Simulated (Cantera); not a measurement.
What does this Cantera script print?

```python
import numpy as np
import cantera as ct

gas_names = """
    N N2 Ti
""".split()
cond_names = """
    Ti(a) Ti(b) Ti(L) TiN(s) TiN(L)
""".split()


# ... load() reads the species with a 1 bar reference pressure and builds the phases ...
atoms = {
    'TiN': {'Ti': 1, 'N': 1},
    'N2': {'N': 2},
}
top_T = {}  # K; cautious upper limits of use, not melting points


# ... equilibrate(T, P, feed) seeds the gas with the atoms and calls Mixture.equilibrate('TP', solver="vcs", rtol=1e-11, max_steps=5000) ...
results = []
feed = {'TiN': 1, 'N2': 0.071}  # mol
P = 170  # Pa
for T in [2175, 2250, 2325, 2400, 2475, 2550, 2625, 2700, 2775]:
    mix = equilibrate(T, P, feed)
    results.append((T, P, feed, dict(zip(mix.species_names, mix.species_moles))))
    x = sorted(zip(gas.X, gas.species_names), reverse=True)
    print(f"T = {T:g} K  P = {P:g} Pa  gas = {mix.phase_moles(0):.4g} mol")
    print("   x: " + "  ".join(f"{s} {v:.3e}" for v, s in x if v > 1e-06))
    print("   condensed (mol): " + ("  ".join(f"{mix.phase(i).name} {mix.phase_moles(i):.4g}"
          for i in range(1, mix.n_phases) if mix.phase_moles(i) > 1e-12) or "none"))
```

Result:

```
T = 2175 K  P = 170 Pa  gas = 0.07109 mol
   x: N2 9.992e-01  Ti 8.140e-04
   condensed (mol): TiN(s) 0.9999
T = 2250 K  P = 170 Pa  gas = 0.07137 mol
   x: N2 9.965e-01  Ti 3.453e-03
   condensed (mol): TiN(s) 0.9998
T = 2325 K  P = 170 Pa  gas = 0.07245 mol
   x: N2 9.866e-01  Ti 1.336e-02  N 1.233e-06
   condensed (mol): TiN(s) 0.999
T = 2400 K  P = 170 Pa  gas = 0.07651 mol
   x: N2 9.520e-01  Ti 4.805e-02  N 2.636e-06
   condensed (mol): TiN(s) 0.9963
T = 2475 K  P = 170 Pa  gas = 0.09487 mol
   x: N2 8.323e-01  Ti 1.677e-01  N 5.119e-06
   condensed (mol): TiN(s) 0.9841
T = 2550 K  P = 170 Pa  gas = 1.571 mol
   x: Ti 6.365e-01  N2 3.635e-01  N 6.730e-06
   condensed (mol): none
T = 2625 K  P = 170 Pa  gas = 1.571 mol
   x: Ti 6.365e-01  N2 3.635e-01  N 1.288e-05
   condensed (mol): none
T = 2700 K  P = 170 Pa  gas = 1.571 mol
   x: Ti 6.365e-01  N2 3.634e-01  N 2.377e-05
   condensed (mol): none
T = 2775 K  P = 170 Pa  gas = 1.571 mol
   x: Ti 6.365e-01  N2 3.634e-01  N 4.246e-05
   condensed (mol): none
```

These are equilibrium values from Cantera (NASA tables, ideal gas, pure condensed phases), not measurements of a reactor. TiN: taken at fixed stoichiometry.
